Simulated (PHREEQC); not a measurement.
Predominance of Mn at 25 °C: total Mn 0.0007 mol/kgw, S(6) 0.0088, in an inert sodium salt; pH is set by adding NaOH or an inert acid, and the ionic strength runs from 0.13 to 0.28 mol/kgw over the map. No CO2 enters from the air. The second axis is pe, inside the stability field of water, with full redox equilibrium. Solids allowed: Pyrochroite, MnS(Green), Pyrolusite, Manganite, Hausmannite, Bixbyite. Others were left out.  Each point names the form that holds most of the Mn.

The numbers come from PHREEQC with the ion-association model, wateq4f.dat.

Question: Which form predominates at each of these points? (1) pH 8, pe 11 (Eh 0.65 V); (2) pH 11, pe -8.5 (Eh -0.50 V); (3) pH 7, pe 11 (Eh 0.65 V); (4) pH 12, pe 0.5 (Eh 0.03 V); (5) pH 13, pe -8.5 (Eh -0.50 V).

Answer: (1) Pyrolusite (solid); (2) Pyrochroite (solid); (3) Pyrolusite (solid); (4) Hausmannite (solid); (5) Pyrochroite (solid).

Phases and species missing from the database can't appear, and slow reactions may keep a real system off this map.
